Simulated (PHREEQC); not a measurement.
# Brine

Dissolve 0.3 mol/kgw Na2SO4, 0.198 mol/kgw SrCl2 and 0.15 mol/kgw MgCl2 at 25 °C. Closed to the air; pH follows from the charge balance.

The numbers come from PHREEQC with the Pitzer model, pitzer.dat.

### Question
Give the saturation index SI = log(IAP/K) of Hexahydrite (MgSO4:6H2O), Epsomite (MgSO4:7H2O), Brucite (Mg(OH)2), before anything precipitates. Which could form?

### Answer
Hexahydrite -1.97; Epsomite -1.70; Brucite -5.07. All of them are undersaturated.

A positive SI says that a solid can form, not how fast.
